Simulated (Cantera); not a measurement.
What does this Cantera script print?

```python
import numpy as np
import cantera as ct

gas_names = """
    AL ALF ALF2 ALF2O ALF3 ALH ALO ALOF ALOH ALO2 ALO2H AL2 AL2F6 AL2O AL2O2 F FO FO2 F2 F2O H HALO HF
    HOF HO2 H2 H2F2 H2O H2O2 H3F3 H4F4 H5F5 H6F6 H7F7 O OH O2 O3
""".split()
cond_names = """
    AL(cr) AL(L) ALF3(a) ALF3(b) ALF3(L) AL2O3(a) AL2O3(L) H2O(s) H2O(L)
""".split()


# ... load() reads the species with a 1 bar reference pressure and builds the phases ...
atoms = {
    'AlF3': {'AL': 1, 'F': 3},
    'O2': {'O': 2},
    'H2': {'H': 2},
}
top_T = {}  # K; cautious upper limits of use, not melting points


# ... equilibrate(T, P, feed) seeds the gas with the atoms and calls Mixture.equilibrate('TP', solver="vcs", rtol=1e-11, max_steps=5000) ...
results = []
feed = {'AlF3': 1, 'O2': 0.16, 'H2': 4.3}  # mol
P = 17  # Pa
for T in [1075, 1150, 1225, 1300, 1375, 1450, 1525, 1600, 1675, 1750, 1825, 1900, 1975, 2050]:
    mix = equilibrate(T, P, feed)
    results.append((T, P, feed, dict(zip(mix.species_names, mix.species_moles))))

top = {s: max(r[3][s] / sum(r[3][g] for g in gas_names) for r in results) for s in gas_names}
cols = sorted((s for s in top if top[s] > 1e-05), key=lambda s: -top[s])[:8]
seen = [c for c in cond_names if any(r[3].get(c, 0) > 1e-12 for r in results)]
print("log10 of partial pressures in bar; condensed amounts in mol")
print(f"{'T/K':>10s}" + "".join(f"{s[:9]:>10s}" for s in cols + seen))
for T, P, feed, n in results:
    ng = sum(n[g] for g in gas_names)
    print(f"{T:10.4g}" + "".join(f"{np.log10(max(n[s] / ng * P / 1e5, 1e-99)):10.3f}" for s in cols)
          + "".join(f"{n.get(c, 0):10.4g}" for c in seen))
```

It prints:

```
log10 of partial pressures in bar; condensed amounts in mol
       T/K        H2        HF      ALF3         H       ALF     ALF2O      ALF2      ALOF  AL2O3(a)
      1075    -3.902    -4.703    -4.612    -9.784   -10.571    -6.479    -8.769   -13.439    0.1031
      1150    -3.902    -4.714    -4.613    -9.078    -9.314    -6.097    -8.009   -12.251   0.09817
      1225    -3.901    -4.734    -4.619    -8.457    -8.197    -5.775    -7.339   -11.212   0.08883
      1300    -3.899    -4.764    -4.632    -7.906    -7.194    -5.507    -6.742   -10.297   0.07348
      1375    -3.900    -4.792    -4.664    -7.415    -6.322    -5.275    -6.233    -9.491   0.04983
      1450    -3.908    -4.786    -4.752    -6.978    -5.671    -5.054    -5.871    -8.789   0.01046
      1525    -3.926    -4.678    -4.863    -6.589    -5.331    -5.017    -5.684    -8.428         0
      1600    -3.948    -4.563    -5.011    -6.239    -5.115    -5.027    -5.585    -8.164         0
      1675    -3.973    -4.474    -5.221    -5.922    -4.966    -5.037    -5.557    -7.912         0
      1750    -3.996    -4.414    -5.496    -5.631    -4.871    -5.046    -5.593    -7.660         0
      1825    -4.016    -4.381    -5.822    -5.364    -4.815    -5.055    -5.680    -7.409         0
      1900    -4.036    -4.366    -6.174    -5.119    -4.787    -5.065    -5.796    -7.164         0
      1975    -4.061    -4.362    -6.527    -4.894    -4.774    -5.079    -5.925    -6.935         0
      2050    -4.095    -4.366    -6.866    -4.692    -4.772    -5.098    -6.055    -6.729         0
```

Cantera equilibrium calculation (NASA polynomials, part measured and part estimated; ideal gas, pure solids and liquids). The tables' values for AlF2, AlOF are old estimates; treat these amounts as uncertain.
